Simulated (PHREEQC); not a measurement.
Consider water at 48 °C with 29 mmol/kgw NaHS, 57 mmol/kgw NaOH and 0.041 mmol/kgw NaAsO2. Closed to the air; pH follows from the charge balance.

Computed with PHREEQC (ion-association model, wateq4f.dat).

| quantity | before | after |
|---|---|---|
| pH | 11.85 | 11.62 |
| ionic strength (mol/kgw) | 0.0987 | 0.0471 |
| HS- (mol/kgw) | 0.0164 | 0.0104 |
| H2AsO3- (mol/kgw) | 3.37e-5 | 1.60e-5 |
| AsS(OH)(HS)- (mol/kgw) | 7.05e-6 | 4.47e-6 |
| HAsO3-2 (mol/kgw) | 2.60e-7 | 6.14e-8 |
| SI of Orpiment (As2S3) | -13.54 | -13.50 |
| SI of Arsenolite (As2O3) | -14.26 | -14.40 |

Task: Name the change that produced these shifts.
(A) diluted 100-fold with water
(B) diluted 5-fold with water
(C) NaHS from 0.029 to 0.0058 mol/kgw
(D) diluted 2-fold with water
(E) NaHS from 0.029 to 0.0261 mol/kgw

Result: D, diluted 2-fold with water

This is a speciation only: nothing precipitates in the calculation. With this much S-2 the pH rests on the database's HS-/S-2 constant; if that pK is higher, the solution is more alkaline. Away from 25 °C the constants follow the database's enthalpies or fits; those with neither stay at their 25 °C values. The database's pK near 12.9 for HS-/S-2 is now thought far too low, so its S-2 is overstated.
